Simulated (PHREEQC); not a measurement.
PHREEQC input (ion-association model, wateq4f.dat):

```
SOLUTION_SPECIES
  PO4-3 + 3H+ = H3PO4  # constants of phreeqc.dat
    -log_k 21.721
    -delta_h -10.1 kJ
SOLUTION 1
  temp 25
  units mol/kgw
  pH 7 charge
  C(4) 0.011
  K 0.0222
  N(5) 0.000198
  Fe(3) 6.6e-05
  P 0.0002
END
```

Output (species under 1e-10 mol/kgw left out):

```
Initial solution 1.

-----------------------------Solution composition------------------------------

	Elements           Molality       Moles

	C(4)              1.100e-02   1.100e-02
	Fe(3)             6.600e-05   6.600e-05
	K                 2.220e-02   2.220e-02
	N(5)              1.980e-04   1.980e-04
	P                 2.000e-04   2.000e-04

----------------------------Description of solution----------------------------

                                       pH  =  10.927      Charge balance
                                       pe  =   4.000
                        Activity of water  =   0.999
                 Ionic strength (mol/kgw)  =   3.194e-02
                       Mass of water (kg)  =   1.000e+00
                 Total alkalinity (eq/kg)  =   2.187e-02
                       Total CO2 (mol/kg)  =   1.100e-02
                       Temperature (°C)  =  25.00
                  Electrical balance (eq)  =  -1.110e-13
 Percent error, 100*(Cat-|An|)/(Cat+|An|)  =  -0.00
                               Iterations  =  10
                                  Total H  = 1.110154e+02
                                  Total O  = 5.554188e+01

----------------------------Distribution of species----------------------------

                                               Log       Log       Log    mole V
   Species          Molality    Activity  Molality  Activity     Gamma  cm³/mol

   OH-             1.008e-03   8.466e-04    -2.997    -3.072    -0.076     (0)
   H2O             5.551e+01   9.994e-01     1.744    -0.000     0.000     18.07
C(4)          1.100e-02
   CO3-2           9.514e-03   5.029e-03    -2.022    -2.298    -0.277     (0)
   HCO3-           1.486e-03   1.267e-03    -2.828    -2.897    -0.069     (0)
   CO2             3.345e-08   3.369e-08    -7.476    -7.472     0.003     (0)
Fe(3)         6.600e-05
   Fe(OH)4-        6.528e-05   5.567e-05    -4.185    -4.254    -0.069     (0)
   Fe(OH)3         7.165e-07   7.217e-07    -6.145    -6.142     0.003     (0)
K             2.220e-02
   K+              2.220e-02   1.867e-02    -1.654    -1.729    -0.075     (0)
   KHPO4-          4.026e-06   3.433e-06    -5.395    -5.464    -0.069     (0)
N(5)          1.980e-04
   NO3-            1.980e-04   1.656e-04    -3.703    -3.781    -0.077     (0)
P             2.000e-04
   HPO4-2          1.805e-04   9.430e-05    -3.744    -4.025    -0.282     (0)
   PO4-3           1.549e-05   3.597e-06    -4.810    -5.444    -0.634     (0)
   KHPO4-          4.026e-06   3.433e-06    -5.395    -5.464    -0.069     (0)
   H2PO4-          2.105e-08   1.795e-08    -7.677    -7.746    -0.069     (0)

------------------------------Saturation indices-------------------------------

  Phase               SI** log IAP   log K(298 K,   1 atm)

  CO2(g)           -6.00     -7.47   -1.47  CO2
  Fe(OH)3(a)        1.53      6.42    4.89  Fe(OH)3
  Goethite          7.42      6.42   -1.00  FeOOH
  H2(g)           -29.85    -33.00   -3.15  H2
  H2O(g)           -1.51     -0.00    1.51  H2O
  Hematite         16.85     12.84   -4.01  Fe2O3
  Maghemite         6.45     12.84    6.39  Fe2O3
  O2(g)           -23.48    -26.37   -2.89  O2
  Strengite        -5.41    -31.81  -26.40  FePO4:2H2O

**For a gas, SI = log10(fugacity). Fugacity = pressure * phi / 1 atm.
  For ideal gases, phi = 1.
```

No solid was allowed to form. Examples of supersaturated solids here: Fe(OH)3(a), Hematite (slow to form). Others may be too. H3PO4, which wateq4f.dat lacks, is added to it with the constant of phreeqc.dat. Rows of some solids may be left out of the saturation table. The pe isn't typed and stays at its default of 4, so the indices of metals, sulfur and redox gases mean little.
